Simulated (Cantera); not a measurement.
Input: 1 mol SiC, 0.011 mol CO2, 17 mol N2, at 1175 K.

These are equilibrium values from Cantera (NASA tables, ideal gas, pure condensed phases), not measurements of a reactor. Candidate condensed phases: C, Si, SiC, SiO2, Si2N2O, Si3N4; 34 gas species. N2 is the only nitrogen source here; it is nearly inert below about 1500 K, so the nitride shown seldom forms there in practice. Mutual solubility and eutectic melting of coexisting phases are not modelled. Kinetics and transport are ignored.

**Question.** Which condensed phases are stable at each of these points (P (Pa)): 0.100, 0.600, 3.60, 22, 130, 770, 4600, 28000, 170000, 1000000?

**Answer.** 
```
P (Pa)                     condensed phases  Si condensed (%)
-------  ----------------------------------  ----------------
0.100                    SiC(s) + Si2N2O(s)              99.9
0.600                    SiC(s) + Si2N2O(s)             100.0
3.60       C(graphite) + SiC(s) + Si2N2O(s)             100.0
22         C(graphite) + SiC(s) + Si2N2O(s)             100.0
130      C(graphite) + Si2N2O(s) + Si3N4(s)             100.0
770      C(graphite) + Si2N2O(s) + Si3N4(s)             100.0
4600     C(graphite) + Si2N2O(s) + Si3N4(s)             100.0
28000    C(graphite) + Si2N2O(s) + Si3N4(s)             100.0
170000   C(graphite) + Si2N2O(s) + Si3N4(s)             100.0
1000000  C(graphite) + Si2N2O(s) + Si3N4(s)             100.0
```

From 0.000750 Torr to 0.00450 Torr the condensed part is SiC(s) + Si2N2O(s). From 0.0270 Torr to 0.165 Torr the condensed part is C(graphite) + SiC(s) + Si2N2O(s). From 0.975 Torr to 7500 Torr the condensed part is C(graphite) + Si2N2O(s) + Si3N4(s).
